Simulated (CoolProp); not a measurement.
A single-stage vapour-compression cycle with the fluid: evaporating at 263.15 K (dew point), condensing at 325.15 K (bubble point), superheat 0 K, subcooling 2 K, compressor efficiency 0.6, no pressure losses. The same conditions are run with several fluids, on thermodynamics alone (safety and materials aside).

Computed with CoolProp (reference Helmholtz-energy equation of state of each fluid (propylene: Lemmon 2013; R236EA: Rui 2013; chloromethane (R40): Thol 2014; R410A: Lemmon 2003; R1234ze(E): Thol 2016; fluoroethane (R161): Wu 2012)). Blends and air are pseudo-pure fits.

```tsv
fluid	cooling COP	pressure ratio	discharge temperature (K)	refrigerating effect (kJ/kg)	volumetric capacity (kJ/m³)
propylene	1.76	5.01	363.6	234	2140
R236EA	1.79	9.67	334.9	97.8	349
chloromethane (R40)	2.03	6.58	443.4	316	1380
R410A	1.64	5.61	377.6	133	2910
R1234ze(E)	1.77	7.12	344.8	108	875
fluoroethane (R161)	1.89	5.85	380.8	256	1890
```
